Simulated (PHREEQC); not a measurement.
PHREEQC input (ion-association model, phreeqc.dat):

```
SOLUTION 1
  temp 25
  units mmol/kgw
  pH 7 charge
  Cl 1.4
  S(6) 0.0033
  Cu(2) 0.0033
END
```

Output (species under 1e-08 mol/kgw left out):

```
Initial solution 1.

-----------------------------Solution composition------------------------------

	Elements           Molality       Moles

	Cl                1.400e-03   1.400e-03
	Cu(2)             3.300e-06   3.300e-06
	S(6)              3.300e-06   3.300e-06

----------------------------Description of solution----------------------------

                                       pH  =   2.871      Charge balance
                                       pe  =   4.000
    Specific Conductance (µS/cm,  25°C)  = 579
                        Density (g/cm³)  =   0.99707
                               Volume (L)  =   1.00299
                        Activity of water  =   1.000
                 Ionic strength (mol/kgw)  =   1.412e-03
                       Mass of water (kg)  =   1.000e+00
                 Total alkalinity (eq/kg)  =  -1.400e-03
                       Temperature (°C)  =  25.00
                  Electrical balance (eq)  =   6.353e-20
 Percent error, 100*(Cat-|An|)/(Cat+|An|)  =   0.00
                               Iterations  =  10
                                  Total H  = 1.110138e+02
                                  Total O  = 5.550623e+01

----------------------------Distribution of species----------------------------

                                               Log       Log       Log    mole V
   Species          Molality    Activity  Molality  Activity     Gamma  cm³/mol

   H+              1.400e-03   1.345e-03    -2.854    -2.871    -0.017      0.00
   H2O             5.551e+01   1.000e+00     1.744    -0.000     0.000     18.07
Cl            1.400e-03
   Cl-             1.400e-03   1.342e-03    -2.854    -2.872    -0.018     18.08
   CuCl+           1.051e-08   1.008e-08    -7.978    -7.997    -0.018      0.64
Cu(2)         3.300e-06
   Cu+2            3.288e-06   2.790e-06    -5.483    -5.554    -0.071    -26.59
   CuCl+           1.051e-08   1.008e-08    -7.978    -7.997    -0.018      0.64
S(6)          3.300e-06
   SO4-2           2.957e-06   2.504e-06    -5.529    -5.601    -0.072     14.53
   HSO4-           3.415e-07   3.274e-07    -6.467    -6.485    -0.018     40.28

------------------------------Saturation indices-------------------------------

  Phase               SI** log IAP   log K(298 K,   1 atm)

  H2(g)           -13.79    -16.89   -3.10  H2
  H2O(g)           -1.50     -0.00    1.50  H2O
  O2(g)           -55.70    -58.60   -2.89  O2

**For a gas, SI = log10(fugacity). Fugacity = pressure * phi / 1 atm.
  For ideal gases, phi = 1.
```

This is a speciation only: nothing precipitates in the calculation. Rows of some solids may be left out of the saturation table. The pe isn't typed and stays at its default of 4, so the indices of metals, sulfur and redox gases mean little.
